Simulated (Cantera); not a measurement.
# Thermodynamics of sublimation and decomposition of ceramics, feed SiC + Si + H2

Feed: 1 mol SiC, 0.14 mol Si, 9.9 mol H2.

Equilibrium computed with Cantera from the NASA thermochemical tables; the gas is ideal and each condensed phase is pure. Candidate condensed phases: C, C6H6, C7H8, C8H18, Si, SiC; 87 gas species. Mutual solubility and eutectic melting of coexisting phases are not modelled. Kinetics and transport are ignored.

**Question.** Map the stable condensed phases over T = 2100, 2175, 2250, 2325, 2400, 2475, 2550, 2625, 2700, 2775, 2850 K and P in Pa = 1, 5.6, 32, 180, 1000, 5600, 32000, 180000, 1000000.

**Answer.** 
```
T in K \ P in Pa
               1     5.6      32     180    1000    5600   32000  180000 1000000
   2850        A       A       A       A       A       A       A       B       C
   2775        A       A       A       A       A       A       B       B       C
   2700        A       A       A       A       A       A       B       C       C
   2625        A       A       A       D       D       D       B       C       C
   2550        A       A       D       D       D       B       B       C       C
   2475        A       D       D       D       D       B       B       C       C
   2400        A       D       D       D       E       B       C       C       C
   2325        D       D       D       D       B       B       C       C       C
   2250        D       D       D       E       B       C       C       C       C
   2175        D       D       D       B       B       C       C       C       C
   2100        D       D       E       B       B       C       C       C       C
```
A: gas only; B: SiC; C: Si + SiC; D: C; E: C + SiC.
